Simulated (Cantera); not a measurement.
A perfectly stirred reactor is fed with CH2O : O2 : N2 = 0.009 : 0.054 : 1 (molar parts), equivalence ratio 0.17, at 10.0 bar; it is held at 1523 K, and followed from long to short residence time.

Model: GRI-Mech 3.0 (53 species, 325 reactions), integrated in Cantera.

```csv
quantity,before,after
x(CH2O) at τ = 2.10 s,1.35e-7,4.55e-7
x(O2) at τ = 2.10 s,0.0423,1.27e-5
x(H2O2) at τ = 2.10 s,2.98e-9,8.50e-10
x(HO2) at τ = 2.10 s,1.18e-7,2.84e-8
x(NO) at τ = 2.10 s,1.82e-6,5.04e-7
x(CH2O) at τ = 26.0 ms,3.81e-6,4.62e-6
x(O2) at τ = 26.0 ms,0.0424,0.000137
x(H2O2) at τ = 26.0 ms,2.37e-8,2.95e-8
x(HO2) at τ = 26.0 ms,2.45e-6,4.77e-7
x(NO) at τ = 26.0 ms,1.47e-6,2.37e-6
```

**Question.** Name the change that produced these shifts.
A) O2 0.054 to 0.16 parts
B) CH2O 0.009 to 0.065 parts
C) CH2O 0.009 to 0.025 parts
D) N2 1 to 7 parts

**Answer.** B, CH2O 0.009 to 0.065 parts
